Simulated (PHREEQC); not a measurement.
PHREEQC input (ion-association model, phreeqc.dat):

```
SOLUTION 1
  temp 25
  units mg/L
  pH 1.93
  pe 9.4
  Na 4.38 charge
  K 0.0305
  Ca 44
  Mg 33.7
  Cl 58.8
  S(6) 1290 as SO4
  Br 1.8
  N(5) 0.055 as NO3
  Cu(2) 3.78
  Li 0.738
END
```

Output (species under 1e-08 mol/kgw left out):

```
Initial solution 1.

-----------------------------Solution composition------------------------------

	Elements           Molality       Moles

	Br                2.256e-05   2.256e-05
	Ca                1.099e-03   1.099e-03
	Cl                1.661e-03   1.661e-03
	Cu(2)             5.957e-05   5.957e-05
	K                 7.811e-07   7.811e-07
	Li                1.065e-04   1.065e-04
	Mg                1.388e-03   1.388e-03
	N(5)              8.883e-07   8.883e-07
	Na                4.685e-03   4.685e-03  Charge balance
	S(6)              1.345e-02   1.345e-02

----------------------------Description of solution----------------------------

                                       pH  =   1.930
                                       pe  =   9.400
    Specific Conductance (µS/cm,  25°C)  = 5852
                        Density (g/cm³)  =   0.99828
                               Volume (L)  =   1.00328
                        Activity of water  =   0.999
                 Ionic strength (mol/kgw)  =   3.083e-02
                       Mass of water (kg)  =   1.000e+00
                 Total alkalinity (eq/kg)  =  -1.869e-02
                       Temperature (°C)  =  25.00
                  Electrical balance (eq)  =   2.281e-15
 Percent error, 100*(Cat-|An|)/(Cat+|An|)  =   0.00
                               Iterations  =   7
                                  Total H  = 1.110311e+02
                                  Total O  = 5.556001e+01

----------------------------Distribution of species----------------------------

                                               Log       Log       Log    mole V
   Species          Molality    Activity  Molality  Activity     Gamma  cm³/mol

   H+              1.346e-02   1.175e-02    -1.871    -1.930    -0.059      0.00
   H2O             5.551e+01   9.994e-01     1.744    -0.000     0.000     18.07
Br            2.256e-05
   Br-             2.256e-05   1.892e-05    -4.647    -4.723    -0.076     24.69
Ca            1.099e-03
   Ca+2            7.865e-04   4.195e-04    -3.104    -3.377    -0.273    -17.73
   CaSO4           2.866e-04   2.887e-04    -3.543    -3.540     0.003      7.50
   CaHSO4+         2.628e-05   2.229e-05    -4.580    -4.652    -0.071     (0)
Cl            1.661e-03
   Cl-             1.661e-03   1.402e-03    -2.780    -2.853    -0.074     18.21
   CuCl+           1.009e-07   8.534e-08    -6.996    -7.069    -0.073      0.78
Cu(2)         5.957e-05
   Cu+2            4.173e-05   2.261e-05    -4.380    -4.646    -0.266    -26.22
   CuSO4           1.774e-05   1.787e-05    -4.751    -4.748     0.003     13.09
   CuCl+           1.009e-07   8.534e-08    -6.996    -7.069    -0.073      0.78
K             7.811e-07
   K+              7.607e-07   6.415e-07    -6.119    -6.193    -0.074      9.13
   KSO4-           2.041e-08   1.744e-08    -7.690    -7.758    -0.068     34.24
Li            1.065e-04
   Li+             1.047e-04   8.985e-05    -3.980    -4.046    -0.067     -1.27
   LiSO4-          1.781e-06   1.518e-06    -5.749    -5.819    -0.070     (0)
Mg            1.388e-03
   Mg+2            9.326e-04   5.058e-04    -3.030    -3.296    -0.266    -21.42
   MgSO4           4.555e-04   4.588e-04    -3.341    -3.338     0.003      5.84
N(5)          8.883e-07
   NO3-            8.883e-07   7.451e-07    -6.051    -6.128    -0.076     29.63
Na            4.685e-03
   Na+             4.596e-03   3.912e-03    -2.338    -2.408    -0.070     -1.28
   NaSO4-          8.879e-05   7.587e-05    -4.052    -4.120    -0.068     15.01
S(6)          1.345e-02
   SO4-2           7.361e-03   3.870e-03    -2.133    -2.412    -0.279     15.06
   HSO4-           5.211e-03   4.420e-03    -2.283    -2.355    -0.071     40.41
   MgSO4           4.555e-04   4.588e-04    -3.341    -3.338     0.003      5.84
   CaSO4           2.866e-04   2.887e-04    -3.543    -3.540     0.003      7.50
   NaSO4-          8.879e-05   7.587e-05    -4.052    -4.120    -0.068     15.01
   CaHSO4+         2.628e-05   2.229e-05    -4.580    -4.652    -0.071     (0)
   CuSO4           1.774e-05   1.787e-05    -4.751    -4.748     0.003     13.09
   LiSO4-          1.781e-06   1.518e-06    -5.749    -5.819    -0.070     (0)
   KSO4-           2.041e-08   1.744e-08    -7.690    -7.758    -0.068     34.24

------------------------------Saturation indices-------------------------------

  Phase               SI** log IAP   log K(298 K,   1 atm)

  Gypsum           -1.21     -5.79   -4.58  CaSO4:2H2O
  H2(g)           -22.71    -25.81   -3.10  H2
  H2O(g)           -1.50     -0.00    1.50  H2O
  Halite           -6.83     -5.26    1.57  NaCl
  O2(g)           -37.87    -40.76   -2.89  O2
  Sylvite          -9.95     -9.05    0.90  KCl

**For a gas, SI = log10(fugacity). Fugacity = pressure * phi / 1 atm.
  For ideal gases, phi = 1.
```

Precipitation was switched off in this run. Rows of some solids may be left out of the saturation table.
